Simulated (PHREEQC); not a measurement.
**Brine: speciation**

Solution (35 °C): 0.4 mol/kgw Na2SO4. Closed to the air; pH follows from the charge balance.

The numbers come from PHREEQC with the Pitzer model, pitzer.dat.

Q: Give the saturation index SI = log(IAP/K) of Thenardite (Na2SO4), Mirabilite (Na2SO4:10H2O), before anything precipitates. Which could form?

A: Thenardite -1.86; Mirabilite -1.43. All of them are undersaturated.

A positive SI says that a solid can form, not how fast.
